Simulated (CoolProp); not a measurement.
A single-stage vapour-compression cycle with R1234ze(E): evaporating at 257.15 K (dew point), condensing at 327.15 K (bubble point), superheat 8 K, subcooling 0 K, compressor efficiency 0.65, no pressure losses. Each further row changes one setting.

Values from CoolProp's reference Helmholtz-energy equation of state, Thol 2016.

| case | cooling COP | pressure ratio | discharge temperature (K) | refrigerating effect (kJ/kg) | volumetric capacity (kJ/m³) |
|---|---|---|---|---|---|
| as stated | 1.55 | 9.58 | 353.8 | 104 | 647 |
| evaporating temperature 262.15 K | 1.76 | 7.79 | 351.6 | 108 | ? |
| condensing temperature 322.15 K | 1.76 | 8.44 | 348.4 | 112 | 693 |
| subcooling 5 K | ? | 9.58 | 353.8 | 112 | 693 |
| superheat 18 K | ? | 9.58 | 364.7 | 113 | ? |
| compressor efficiency 0.55 | ? | 9.58 | 365.1 | 104 | 647 |

### Question
Complete the blanks.

### Answer

- evaporating temperature 262.15 K, volumetric capacity (kJ/m³): 813
- subcooling 5 K, cooling COP: 1.66
- superheat 18 K, cooling COP: 1.60
- superheat 18 K, volumetric capacity (kJ/m³): 671
- compressor efficiency 0.55, cooling COP: 1.31
